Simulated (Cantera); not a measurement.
Input: 1 mol C, 1.8 mol CO₂, 0.3 mol N₂, equilibrated at 0.0190 bar.

Equilibrium computed with Cantera from the NASA thermochemical tables; the gas is ideal and each condensed phase is pure. Candidate condensed phases: C; 24 gas species. Rates play no part.

**Question.** At 1823 K, list the 3 most abundant gas species with their mole fractions, and the condensed phases.

**Answer.** CO 0.645, CO₂ 0.258, N₂ 0.0968. Condensed: gas only.
